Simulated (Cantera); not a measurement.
**Si + Br2 (silicon etching in halogen gases)**

A closed system holds: 1 mol Si, 5.2 mol Br2, held at 75.0 Torr.

Cantera equilibrium calculation (NASA polynomials, part measured and part estimated; ideal gas, pure solids and liquids). Candidate condensed phases: Br2, Si; 9 gas species. The tables' values for SiBr3 are old estimates; treat these amounts as uncertain. Rates play no part.

From 1298 K to 1748 K nothing is condensed. The main Si-bearing gas is SiBr4 throughout.

| T (K) | x Br | x Br2 | x SiBr4 | x SiBr3 | x SiBr2 | x SiBr |
|---|---|---|---|---|---|---|
| 1298 | 0.209 | 0.578 | 0.213 | 3.18e-5 | 1.99e-7 | <1e-12 |
| 1348 | 0.277 | 0.518 | 0.205 | 6.96e-5 | 7.97e-7 | <1e-12 |
| 1398 | 0.355 | 0.450 | 0.196 | 0.000145 | 2.97e-6 | <1e-12 |
| 1448 | 0.436 | 0.378 | 0.186 | 0.000292 | 1.04e-5 | 1.71e-12 |
| 1498 | 0.518 | 0.306 | 0.176 | 0.000569 | 3.51e-5 | 1.48e-11 |
| 1548 | 0.593 | 0.240 | 0.166 | 0.00108 | 0.000114 | 1.19e-10 |
| 1598 | 0.659 | 0.182 | 0.157 | 0.00201 | 0.000356 | 8.94e-10 |
| 1648 | 0.712 | 0.135 | 0.148 | 0.00365 | 0.00108 | 6.27e-9 |
| 1698 | 0.755 | 0.0986 | 0.137 | 0.00639 | 0.00309 | 4.05e-8 |
| 1748 | 0.787 | 0.0715 | 0.122 | 0.0105 | 0.00819 | 2.33e-7 |
x: gas mole fraction; nothing condenses.
